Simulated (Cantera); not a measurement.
Feed: 1 mol Si3N4, 0.13 mol CO2, 4.4 mol N2, equilibrated at 650000 Pa.

These are equilibrium values from Cantera (NASA tables, ideal gas, pure condensed phases), not measurements of a reactor. Candidate condensed phases: C, Si, SiC, SiO2, Si2N2O, Si3N4; 34 gas species. Mutual solubility and eutectic melting of coexisting phases are not modelled. Equilibrium is a limit: real reactors are often held back by kinetics, nucleation or transport.

Over these rows the condensed part is C(graphite) + Si2N2O(s) + Si3N4(s). Partial pressures as log10 of bar:

```
T (K)  1000/T (1/K)  log p CO  log p N2
-----  ------------  --------  --------
1300         0.7692     -5.54      0.81
1350         0.7407     -5.05      0.81
1400         0.7143     -4.59      0.81
1450         0.6897     -4.17      0.81
1500         0.6667         ?      0.81
1550         0.6452     -3.41      0.81
```

**Question.** Fit log p(CO) = a + b·(1000/T) to the five rows, give the apparent enthalpy, and predict the row at 1500 K.

**Answer.** Means: 1000/T = 0.7118, log p = -4.552. Sxy = -0.155698, Sxx = 0.0090602, so b = -17.18 and a = -4.552 − (-17.18)×0.7118 = 7.68.
Apparent enthalpy: −19.145 × (-17.18) = 329 kJ/mol. With the condensed phases at unit activity, C(graphite) + Si2N2O(s) + 1/3 N2(g) = CO(g) + 2/3 Si3N4(s) links this pressure to the main gases: over the six rows their terms move log p by +0.00 in all, so the slope is close to that reaction's ΔH°. The five rows lie within 0.01 of the line.
Prediction at 1500 K: 7.68 + (-17.18)×0.6667 = -3.77. The computed value is -3.78, 0.01 from the line.
